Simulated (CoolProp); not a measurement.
The fluid at 316.49 K and 0.19 MPa expands adiabatically to 0.0141 MPa with isentropic efficiency 0.85. The same conditions are run with several fluids, on thermodynamics alone (safety and materials aside).

Computed with CoolProp (reference Helmholtz-energy equation of state of each fluid (c-C4F8 (RC318): Platzer 1990; ethylene: Smukala 2000; ammonia: Gao 2020; CF3OCH3 (HFE-143m): Akasaka 2012)). The equations of Platzer and Polt are older, rougher fits.

Task: Rank c-C4F8 (RC318), ethylene, ammonia, CF3OCH3 (HFE-143m) by work (kJ/kg), highest first.

Result: ammonia (258), ethylene (159), CF3OCH3 (HFE-143m) (50.5), c-C4F8 (RC318) (26.6)

```csv
fluid,final temperature (K),final phase,final density (kg/m³)
c-C4F8 (RC318),280.1,gas,1.22
ethylene,202.1,gas,0.236
ammonia,206.7,"two-phase, vapour fraction 0.973",0.145
CF3OCH3 (HFE-143m),256.3,gas,0.666
```
